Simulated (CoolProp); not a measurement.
A single-stage vapour-compression cycle with R1234ze(Z): evaporating at 303.15 K (dew point), condensing at 327.15 K (bubble point), superheat 2 K, subcooling 2 K, compressor efficiency 0.85, no pressure losses. Each further row changes one setting.

Model: reference Helmholtz-energy equation of state, Akasaka 2019, in CoolProp.

| case | cooling COP | pressure ratio | discharge temperature (K) | refrigerating effect (kJ/kg) | volumetric capacity (kJ/m³) |
|---|---|---|---|---|---|
| as stated | 9.83 | 2.08 | 331.4 | 176 | 1800 |
| evaporating temperature 308.15 K | 12.9 | 1.77 | 330.7 | 179 | 2150 |
| condensing temperature 322.15 K | 12.7 | 1.81 | 326.1 | 183 | 1870 |
| subcooling 7 K | 10.2 | 2.08 | 331.4 | 183 | 1870 |
| superheat 12 K | 9.89 | 2.08 | 341.2 | 185 | 1820 |
| compressor efficiency 0.75 | 8.67 | 2.08 | 333.7 | 176 | 1800 |
